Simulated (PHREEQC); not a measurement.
Synthetic water in mg/L, 25 °C, pH 7.72, pe 12.3: Na 7.72; K 1.35; Ca 27; Mg 3.94; Cl 42.9; S(6) as SO4 4.26; Alkalinity as HCO3 45.3; Ba 2.75.

Valence states are taken as typed.

Model: ion-association model, phreeqc.dat, run in PHREEQC.

```
Property                       Result
--------------------  ---------------
ionic strength        0.00293 mol/kgw
specific conductance        235 µS/cm
charge-balance error            1.0 %
```

| species | molality | activity | log γ |
|---|---|---|---|
| Cl- | 0.00121 | 0.00114 | -0.026 |
| HCO3- | 0.000728 | 0.000687 | -0.025 |
| Ca+2 | 0.000664 | 0.000527 | -0.101 |
| Na+ | 0.000336 | 0.000316 | -0.025 |
| Mg+2 | 0.000160 | 0.000127 | -0.100 |
| SO4-2 | 4.01e-5 | 3.18e-5 | -0.102 |
| K+ | 3.45e-5 | 3.25e-5 | -0.026 |
| CO2 | 2.94e-5 | 2.94e-5 | 0.000 |
| Ba+2 | 1.97e-5 | 1.55e-5 | -0.103 |
| CaHCO3+ | 4.89e-6 | 4.62e-6 | -0.025 |
| CaSO4 | 2.97e-6 | 2.97e-6 | 0.000 |
| CO3-2 | 2.13e-6 | 1.69e-6 | -0.101 |
| CaCO3 | 1.50e-6 | 1.50e-6 | 0.000 |

No solid was allowed to form. The solution is supersaturated, for example in Barite, so a real one may precipitate; this is no full list.
